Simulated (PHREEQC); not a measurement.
PHREEQC input (ion-association model, wateq4f.dat):

```
SOLUTION 1
  temp 25
  units mol/kgw
  pH 7 charge
  C(4) 0.37
  K 0.46
  Si 8.4e-06
  S(6) 8.4e-05
  Cu(2) 8.4e-05
  Na 0.14
END
```

Output (species under 1e-08 mol/kgw left out):

```
Initial solution 1.

-----------------------------Solution composition------------------------------

	Elements           Molality       Moles

	C(4)              3.700e-01   3.700e-01
	Cu(2)             8.400e-05   8.400e-05
	K                 4.600e-01   4.600e-01
	Na                1.400e-01   1.400e-01
	S(6)              8.400e-05   8.400e-05
	Si                8.400e-06   8.400e-06

----------------------------Description of solution----------------------------

                                       pH  =   9.912      Charge balance
                                       pe  =   4.000
                        Activity of water  =   0.985
                 Ionic strength (mol/kgw)  =   7.147e-01
                       Mass of water (kg)  =   1.000e+00
                 Total alkalinity (eq/kg)  =   6.000e-01
                       Total CO2 (mol/kg)  =   3.700e-01
                       Temperature (°C)  =  25.00
                  Electrical balance (eq)  =  -3.615e-10
 Percent error, 100*(Cat-|An|)/(Cat+|An|)  =  -0.00
                               Iterations  =   9
                                  Total H  = 1.111527e+02
                                  Total O  = 5.661670e+01

----------------------------Distribution of species----------------------------

                                               Log       Log       Log    mole V
   Species          Molality    Activity  Molality  Activity     Gamma  cm³/mol

   OH-             1.331e-04   8.047e-05    -3.876    -4.094    -0.219     (0)
   H2O             5.551e+01   9.845e-01     1.744    -0.007     0.000     18.07
C(4)          3.700e-01
   CO3-2           1.734e-01   3.541e-02    -0.761    -1.451    -0.690     (0)
   HCO3-           1.376e-01   9.248e-02    -0.861    -1.034    -0.172     (0)
   NaCO3-          5.629e-02   3.784e-02    -1.250    -1.422    -0.172     (0)
   NaHCO3          2.531e-03   2.984e-03    -2.597    -2.525     0.071     (0)
   Cu(CO3)2-2      8.007e-05   2.549e-05    -4.097    -4.594    -0.497     (0)
   CO2             2.194e-05   2.587e-05    -4.659    -4.587     0.071     (0)
   CuCO3           4.849e-07   5.717e-07    -6.314    -6.243     0.071     (0)
Cu(2)         8.400e-05
   Cu(CO3)2-2      8.007e-05   2.549e-05    -4.097    -4.594    -0.497     (0)
   Cu(OH)2         3.443e-06   4.059e-06    -5.463    -5.392     0.071     (0)
   CuCO3           4.849e-07   5.717e-07    -6.314    -6.243     0.071     (0)
K             4.600e-01
   K+              4.600e-01   2.850e-01    -0.337    -0.545    -0.208     (0)
   KSO4-           2.768e-05   1.861e-05    -4.558    -4.730    -0.172     (0)
Na            1.400e-01
   Na+             8.118e-02   5.738e-02    -1.091    -1.241    -0.151     (0)
   NaCO3-          5.629e-02   3.784e-02    -1.250    -1.422    -0.172     (0)
   NaHCO3          2.531e-03   2.984e-03    -2.597    -2.525     0.071     (0)
   NaSO4-          3.976e-06   2.673e-06    -5.401    -5.573    -0.172     (0)
S(6)          8.400e-05
   SO4-2           5.234e-05   9.293e-06    -4.281    -5.032    -0.751     (0)
   KSO4-           2.768e-05   1.861e-05    -4.558    -4.730    -0.172     (0)
   NaSO4-          3.976e-06   2.673e-06    -5.401    -5.573    -0.172     (0)
Si            8.400e-06
   H3SiO4-         5.826e-06   3.640e-06    -5.235    -5.439    -0.204     (0)
   H4SiO4          2.564e-06   3.023e-06    -5.591    -5.520     0.071     (0)

------------------------------Saturation indices-------------------------------

  Phase               SI** log IAP   log K(298 K,   1 atm)

  Antlerite        -8.27      0.02    8.29  Cu3(OH)4SO4
  Azurite          -0.75      3.00    3.75  Cu3(OH)2(CO3)2
  Brochantite      -7.03      8.31   15.34  Cu4(OH)6SO4
  Chalcanthite    -13.95    -16.59   -2.64  CuSO4:5H2O
  Chalcedony       -1.95     -5.51   -3.55  SiO2
  CO2(g)           -3.12     -4.59   -1.47  CO2
  Cristobalite     -1.92     -5.51   -3.59  SiO2
  Cu(OH)2          -0.35      8.29    8.64  Cu(OH)2
  CuCO3            -3.34    -12.97   -9.63  CuCO3
  CuOCuSO4        -19.79     -8.26   11.53  CuO:CuSO4
  CuSO4           -19.56    -16.55    3.01  CuSO4
  Dioptase         -3.72      2.78    6.50  CuSiO3:H2O
  H2(g)           -27.82    -30.97   -3.15  H2
  H2O(g)           -1.52     -0.01    1.51  H2O
  Langite          -8.49      8.30   16.79  Cu4(OH)6SO4:H2O
  Malachite         0.49      5.64    5.15  Cu2(OH)2CO3
  Mirabilite       -6.47     -7.58   -1.11  Na2SO4:10H2O
  Nahcolite        -1.73     -2.28   -0.55  NaHCO3
  Natron           -2.69     -4.00   -1.31  Na2CO3:10H2O
  O2(g)           -27.55    -30.45   -2.89  O2
  Quartz           -1.53     -5.51   -3.98  SiO2
  Silicagel        -2.49     -5.51   -3.02  SiO2
  SiO2(a)          -2.79     -5.51   -2.71  SiO2
  Tenorite          0.68      8.30    7.62  CuO
  Thenardite       -7.34     -7.51   -0.18  Na2SO4
  Thermonatrite    -4.07     -3.94    0.12  Na2CO3:H2O
  Trona            -5.43     -6.22   -0.80  NaHCO3:Na2CO3:2H2O

**For a gas, SI = log10(fugacity). Fugacity = pressure * phi / 1 atm.
  For ideal gases, phi = 1.
```

Precipitation was switched off in this run. Saturation is exceeded, for instance for Malachite, Tenorite (slow to form); the values hold only as long as no solid forms. The ionic strength is past about 0.7 mol/kgw, beyond the range of this activity model, so the values are rough. Rows of some solids may be left out of the saturation table. The pe isn't typed and stays at its default of 4, so the indices of metals, sulfur and redox gases mean little.
